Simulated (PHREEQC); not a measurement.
Dissolve 0.016 mol HF, 6.8e-05 mol (CH3)4NF and 0.00036 mol H4SiO4 per kg of water at 45 °C. Closed to the air; pH follows from the charge balance.

Model: ion-association model, phreeqc.dat, run in PHREEQC.

Question: Give the saturation index SI = log(IAP/K) of SiO2(a) (SiO2), Quartz (SiO2), Chalcedony (SiO2), before anything precipitates. Which could form?

Answer: SiO2(a) -3.92; Quartz -2.78; Chalcedony -3.15. All of them are undersaturated. (pH 2.57.)

(CH3)4N+ isn't in the database: it is added as a free cation with an ion size of 4 Å. Constants without temperature data keep their 25 °C values here. SiF6-2 is the database's only silicon fluoride.
